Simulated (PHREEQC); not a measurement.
Part of a PHREEQC output (Pitzer model, pitzer.dat) (species under 1e-09 mol/kgw left out):

```
Initial solution 1.

-----------------------------Solution composition------------------------------

	Elements           Molality       Moles

	Fe                4.100e-05   4.100e-05
	Na                1.200e-01   1.200e-01
	S(6)              1.270e-01   1.270e-01

----------------------------Description of solution----------------------------

                                       pH  =   1.344      Charge balance
                                       pe  =   4.000
    Specific Conductance (µS/cm,  25°C)  = 30413
                        Density (g/cm³)  =   1.00840
                               Volume (L)  =   1.00664
                        Activity of water  =   0.995
                 Ionic strength (mol/kgw)  =   2.427e-01
                       Mass of water (kg)  =   1.000e+00
                 Total alkalinity (eq/kg)  =  -1.340e-01
                       Temperature (°C)  =  25.00
                  Electrical balance (eq)  =  -7.591e-11
 Percent error, 100*(Cat-|An|)/(Cat+|An|)  =  -0.00
                               Iterations  =  17
                         Gamma iterations  =   4
                      Osmotic coefficient  =   0.84941
                         Density of water  =   0.99704
                                  Total H  = 1.111464e+02
                                  Total O  = 5.601438e+01

----------------------------Distribution of species----------------------------

                                                    MacInnes  MacInnes
                                MacInnes       Log       Log       Log    mole V
   Species          Molality    Activity  Molality  Activity     Gamma  cm³/mol

   H+              6.477e-02   4.528e-02    -1.189    -1.344    -0.155      0.00
   H2O             5.551e+01   9.952e-01     1.744    -0.002     0.000     18.07
Fe            4.100e-05
   Fe+2            4.100e-05   8.756e-06    -4.387    -5.058    -0.670    -21.18
Na            1.200e-01
   Na+             1.200e-01   8.562e-02    -0.921    -1.067    -0.147     -0.88
S(6)          1.270e-01
   HSO4-           6.923e-02   4.998e-02    -1.160    -1.301    -0.142     40.69
   SO4-2           5.781e-02   1.159e-02    -1.238    -1.936    -0.698     16.72

------------------------------Saturation indices-------------------------------

  Phase               SI** log IAP   log K(298 K,   1 atm)

  H2O(g)           -1.50     -0.00    1.50  H2O
  Mirabilite       -2.85     -4.09   -1.24  Na2SO4:10H2O
  Thenardite       -3.77     -4.07   -0.30  Na2SO4

**For a gas, SI = log10(fugacity). Fugacity = pressure * phi / 1 atm.
  For ideal gases, phi = 1.
```

Task: What share of the S does its main species hold, and what mean charge does dissolved S carry?

Result: HSO4- holds 54 % of the S; over all its species the charge per S is -1.46.

Precipitation was switched off in this run. Rows of some solids may be left out of the saturation table. The pe isn't typed and stays at its default of 4, so the indices of metals, sulfur and redox gases mean little.
